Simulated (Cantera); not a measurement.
# Dilute partial oxidation

An isothermal, constant-pressure homogeneous reactor starts with 2.58 % C₂H₆, 2.00 % O₂, 95.4 % N₂, at 1125 K and 750 Torr.

Cantera simulation using GRI-Mech 3.0 (53 species, 325 reactions); the numbers are that mechanism's predictions, not measurements. The temperature is held fixed by assumption; the heat of reaction is taken as removed at once.

```json
[
 {"t (s)": "1.00e-6", "x C₂H₆": "0.0258", "x O₂": "0.0200", "x CO": "<1e-12", "x CH₃": "5.26e-9", "x H₂": "<1e-12"},
 {"t (s)": "3.51e-6", "x C₂H₆": "0.0258", "x O₂": "0.0200", "x CO": "<1e-12", "x CH₃": "1.84e-8", "x H₂": "9.66e-12"},
 {"t (s)": "1.23e-5", "x C₂H₆": "0.0258", "x O₂": "0.0200", "x CO": "<1e-12", "x CH₃": "6.37e-8", "x H₂": "1.78e-10"},
 {"t (s)": "4.33e-5", "x C₂H₆": "0.0258", "x O₂": "0.0200", "x CO": "<1e-12", "x CH₃": "2.13e-7", "x H₂": "5.81e-9"},
 {"t (s)": "0.000152", "x C₂H₆": "0.0258", "x O₂": "0.0200", "x CO": "2.12e-12", "x CH₃": "6.27e-7", "x H₂": "1.40e-7"},
 {"t (s)": "0.000534", "x C₂H₆": "0.0258", "x O₂": "0.0200", "x CO": "1.36e-10", "x CH₃": "1.20e-6", "x H₂": "1.96e-6"},
 {"t (s)": "0.00187", "x C₂H₆": "0.0257", "x O₂": "0.0200", "x CO": "1.26e-8", "x CH₃": "8.06e-7", "x H₂": "1.75e-5"},
 {"t (s)": "0.00658", "x C₂H₆": "0.0255", "x O₂": "0.0199", "x CO": "8.42e-7", "x CH₃": "4.24e-7", "x H₂": "0.000148"},
 {"t (s)": "0.0231", "x C₂H₆": "0.0203", "x O₂": "0.0183", "x CO": "0.000150", "x CH₃": "1.49e-6", "x H₂": "0.00284"},
 {"t (s)": "0.0811", "x C₂H₆": "0.000482", "x O₂": "0.000285", "x CO": "0.0177", "x CH₃": "5.30e-6", "x H₂": "0.0213"},
 {"t (s)": "0.285", "x C₂H₆": "0.000170", "x O₂": "2.57e-5", "x CO": "0.0185", "x CH₃": "7.92e-7", "x H₂": "0.0223"},
 {"t (s)": "1.00", "x C₂H₆": "0.000101", "x O₂": "2.55e-6", "x CO": "0.0186", "x CH₃": "2.94e-7", "x H₂": "0.0230"}
]
```
x: mole fraction; the columns are a selection and need not sum to one.

Equilibrium at this temperature and pressure: C₂H₆ 7.89e-7, O₂ <1e-12, CO 0.0378, CH₃ 3.39e-8, H₂ 0.0532 (gas phase only).
